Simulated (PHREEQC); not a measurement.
Part of a PHREEQC output (Pitzer model, pitzer.dat) (species under 1e-09 mol/kgw left out):

```
Initial solution 1.

-----------------------------Solution composition------------------------------

	Elements           Molality       Moles

	C(4)              1.016e+00   1.016e+00  Equilibrium with CO2(g)
	Cl                9.500e-02   9.500e-02
	Na                1.095e+00   1.095e+00

----------------------------Description of solution----------------------------

                                       pH  =   7.504      Charge balance
                                       pe  =   4.000
    Specific Conductance (µS/cm,  25°C)  = 65705
                        Density (g/cm³)  =   1.05589
                               Volume (L)  =   1.03233
                        Activity of water  =   0.968
                 Ionic strength (mol/kgw)  =   1.107e+00
                       Mass of water (kg)  =   1.000e+00
                 Total alkalinity (eq/kg)  =   1.000e+00
                       Total CO2 (mol/kg)  =   1.016e+00
                       Temperature (°C)  =  25.00
                  Electrical balance (eq)  =  -2.437e-12
 Percent error, 100*(Cat-|An|)/(Cat+|An|)  =  -0.00
                               Iterations  =  12
                         Gamma iterations  =   4
                      Osmotic coefficient  =   0.81646
                         Density of water  =   0.99704
                                  Total H  = 1.119877e+02
                                  Total O  = 5.852542e+01

----------------------------Distribution of species----------------------------

                                                    MacInnes  MacInnes
                                MacInnes       Log       Log       Log    mole V
   Species          Molality    Activity  Molality  Activity     Gamma  cm³/mol

   OH-             5.506e-07   3.127e-07    -6.259    -6.505    -0.246     -1.94
   H+              5.755e-08   3.134e-08    -7.240    -7.504    -0.264      0.00
   H2O             5.551e+01   9.681e-01     1.744    -0.014     0.000     18.07
C(4)          1.016e+00
   HCO3-           9.753e-01   4.762e-01    -0.011    -0.322    -0.311     27.54
   CO2             2.814e-02   3.384e-02    -1.551    -1.471     0.080     34.43
   CO3-2           1.236e-02   6.958e-04    -1.908    -3.158    -1.249      0.72
Cl            9.500e-02
   Cl-             9.500e-02   5.687e-02    -1.022    -1.245    -0.223     18.99
Na            1.095e+00
   Na+             1.095e+00   6.477e-01     0.039    -0.189    -0.228     -0.25

------------------------------Saturation indices-------------------------------

  Phase               SI** log IAP   log K(298 K,   1 atm)

  CO2(g)           -0.00     -1.47   -1.47  CO2	 Pressure   1.0 atm, phi 0.994
  H2O(g)           -1.52     -0.01    1.50  H2O
  Halite           -3.02     -1.43    1.58  NaCl
  Nahcolite        -0.11    -10.85  -10.74  NaHCO3
  Natron           -2.85     -3.68   -0.82  Na2CO3:10H2O
  Trona            -3.03    -14.41  -11.38  Na3H(CO3)2:2H2O

**For a gas, SI = log10(fugacity). Fugacity = pressure * phi / 1 atm.
  For ideal gases, phi = 1.
```

### Question
What share of the C does its main species hold, and what mean charge does dissolved C carry?

### Answer
HCO3- holds 96 % of the C; over all its species the charge per C is -0.98.

This is a speciation only: nothing precipitates in the calculation. Species that the database lacks are ignored. In brines, pH and single-ion activities rest on the MacInnes convention. Rows of some solids may be left out of the saturation table. The pe isn't typed and stays at its default of 4, so the indices of metals, sulfur and redox gases mean little.
